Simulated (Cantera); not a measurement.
An adiabatic, constant-pressure homogeneous reactor starts with C2H4 : O2 : N2 = 1 : 4.92 : 18.5 (molar parts), equivalence ratio 0.61, at 975 K and 0.520 bar.

Cantera simulation using GRI-Mech 3.0 (53 species, 325 reactions); the numbers are that mechanism's predictions, not measurements. GRI-Mech 3.0 was tuned for natural gas; its chemistry of ethylene as a main component is partial and can be far from experiment. Below about 1000 K GRI-Mech 3.0 lacks low-temperature oxidation paths.

Q: Predict: time of steepest temperature rise; temperature at 4.00 s; equilibrium temperature; x(O2) at 4.00 s; x(H) at 4.00 s.

A: 
```json
{
  "time_of_steepest_temperature_rise": "0.336 s",
  "temperature at 4.00 s": "2295 K",
  "equilibrium_temperature": "2295 K",
  "x(O2) at 4.00 s": "0.0741 (gas-phase equilibrium 0.0741)",
  "x(H) at 4.00 s": "0.000374 (gas-phase equilibrium 0.000374)"
}
```
